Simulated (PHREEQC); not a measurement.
Spent oxide etchant (model solution)

Dissolve 0.012 mol/kgw HF, 0.00062 mol/kgw H2SiF6 and 0.00059 mol/kgw H2SO4 at 35 °C. Closed to the air; pH follows from the charge balance.

All values are PHREEQC results (ion-association model, phreeqc.dat), not measurements.

Q: Give the saturation index SI = log(IAP/K) of Quartz (SiO2), Chalcedony (SiO2), SiO2(a) (SiO2), before anything precipitates. Which could form?

A: Quartz -2.68; Chalcedony -3.08; SiO2(a) -3.88. All of them are undersaturated. (pH 2.43.)

SiF6-2 is the database's only silicon fluoride.
